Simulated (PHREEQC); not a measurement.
## Hard or scaling water

A solution holds 0.23 mol SrCl2, 8.2e-05 mol CO2 and 0.016 mol MgSO4 per kg of water, at 25 °C. Closed to the air; pH follows from the charge balance.

Model: ion-association model, wateq4f.dat, run in PHREEQC.

This is a speciation only: nothing precipitates in the calculation.

### Question
What pH, activity of water does the model give?

### Answer
pH 5.08; activity of water 0.988.

### Question
In which forms is Mg present?

### Answer
Mg+2 94 %, MgSO4 5.6 % of the Mg.

Saturation is exceeded, for instance for Celestite; the values hold only as long as no solid forms. The ionic strength is past about 0.7 mol/kgw, beyond the range of this activity model, so the values are rough.
